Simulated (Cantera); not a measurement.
Input: 1 mol CO, 0.01 mol NH3, equilibrated at 2550 K and 16.0 bar.

Cantera equilibrium calculation (NASA polynomials, part measured and part estimated; ideal gas, pure solids and liquids). Candidate condensed phases: C, C6H6, C7H8, C8H18, H2O; 136 gas species. Rates play no part.

Base state: CO 0.980, H2 0.0141, N2 0.00480, H 0.000926, CO2 0.000201, HCN 0.000171, HNC 2.12e-5, H2O 1.83e-5 (mole fractions); condensed: gas only.

**Question.** What changes in the equilibrium state with this change: pressure from 16.0 bar to 8.60 bar?

**Answer.** 
```csv
species,before,after
CO,0.980,0.980
H2,0.0141,0.0140
N2,0.00480,0.00483
H,0.000926,0.00126
C2H2 (acetylene),1.27e-5,6.97e-6
H2O,1.83e-5,1.31e-5
CO2,0.000201,0.000145
HNC,2.12e-5,1.58e-5
```
